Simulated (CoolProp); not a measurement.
A single-stage vapour-compression cycle with R1234yf: evaporating at 292.15 K (dew point), condensing at 319.15 K (bubble point), superheat 5 K, subcooling 0 K, compressor efficiency 0.75, no pressure losses. Each further row changes one setting.

Model: reference Helmholtz-energy equation of state, Lemmon 2022, in CoolProp.

```json
[
 {"case": "as stated", "cooling COP": "6.62", "pressure ratio": "2.06", "discharge temperature (K)": "325.6", "refrigerating effect (kJ/kg)": "117", "volumetric capacity (kJ/m³)": "3600"},
 {"case": "evaporating temperature 297.15 K", "cooling COP": "8.50", "pressure ratio": "1.78", "discharge temperature (K)": "325.3", "refrigerating effect (kJ/kg)": "120", "volumetric capacity (kJ/m³)": "4280"},
 {"case": "condensing temperature 314.15 K", "cooling COP": "8.47", "pressure ratio": "1.82", "discharge temperature (K)": "320.5", "refrigerating effect (kJ/kg)": "124", "volumetric capacity (kJ/m³)": "3830"},
 {"case": "subcooling 5 K", "cooling COP": "7.05", "pressure ratio": "2.06", "discharge temperature (K)": "325.6", "refrigerating effect (kJ/kg)": "124", "volumetric capacity (kJ/m³)": "3840"},
 {"case": "superheat 15 K", "cooling COP": "6.78", "pressure ratio": "2.06", "discharge temperature (K)": "335.3", "refrigerating effect (kJ/kg)": "127", "volumetric capacity (kJ/m³)": "3710"},
 {"case": "compressor efficiency 0.65", "cooling COP": "5.74", "pressure ratio": "2.06", "discharge temperature (K)": "328.0", "refrigerating effect (kJ/kg)": "117", "volumetric capacity (kJ/m³)": "3600"}
]
```
